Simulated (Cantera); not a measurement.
Cantera with NASA thermochemical tables; ideal gases at 1 bar, condensed phases pure. Values are per mole of reaction as written; species without (g) are pure solids or liquids, kept so even where they would boil at 1 bar.

Question: Between 600 and 950 K, where is each reaction favourable under standard conditions?
- MgCO₃ = C + Mg(g) + O₃(g)
- 2 CO(g) + MgO = MgCO₃ + C

Answer: 
- MgCO₃ = C + Mg(g) + O₃(g): ΔG° is 1206 kJ at 600 K and 1097 kJ at 950 K; it stays positive (K < 1). ΔH° is 1387 kJ and ΔS° 305 J/K at 950 K.
- 2 CO(g) + MgO = MgCO₃ + C: ΔG° is -79 kJ at 600 K and 41 kJ at 950 K; it changes sign between 800 and 850 K. ΔH° is -279 kJ and ΔS° -337 J/K at 950 K.
